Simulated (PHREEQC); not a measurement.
2.1 g of hydrous ferric oxide (600 m²/g; 0.2 weak and 0.005 strong sites per Fe, Dzombak-Morel constants, diffuse double layer) in 1 kg of water with 0.05 mol/kgw of an inert sodium salt and 4.9e-06 mol CaCl2, at 25 °C; the pH is set by adding NaOH or the inert anion's acid. Oxygen alone is held at its pressure in air (log pO2 = -0.68). The system is closed to CO2. Precipitation was switched off in this run.

Base run: PHREEQC, ion-association model, wateq4f.dat. Each further column changes one thing. The table gives surface charge σ (C/m²).

```tsv
pH	base	background salt from 0.05 to 0.005 mol/kgw	oxide from 2.1 to 10 g/kgw	0.0011 mol/kgw CdCl2 added
3	0.358	0.314	0.359	0.358
3.67	0.324	0.234	0.329	0.326
4.33	0.260	0.155	0.265	0.263
5	0.182	[?]	0.186	0.185
5.67	0.115	[?]	0.117	[?]
6.33	0.067	0.027	0.068	0.073
7	0.034	0.013	0.035	[?]
7.67	0.012	0.004	0.012	0.027
8.33	-0.006	-0.002	-0.006	0.008
9	-0.026	[?]	-0.026	-0.010
9.67	-0.055	-0.022	-0.056	[?]
10.33	-0.097	-0.043	-0.099	[?]
11	-0.159	-0.083	-0.162	-0.103
```

What belongs in the gaps?


- 5, background salt from 0.05 to 0.005 mol/kgw: 0.094
- 5.67, background salt from 0.05 to 0.005 mol/kgw: 0.052
- 5.67, 0.0011 mol/kgw CdCl2 added: 0.119
- 7, 0.0011 mol/kgw CdCl2 added: 0.046
- 9, background salt from 0.05 to 0.005 mol/kgw: -0.009
- 9.67, 0.0011 mol/kgw CdCl2 added: -0.031
- 10.33, 0.0011 mol/kgw CdCl2 added: -0.061

The oxide is taken as insoluble; below pH 4 it would dissolve.
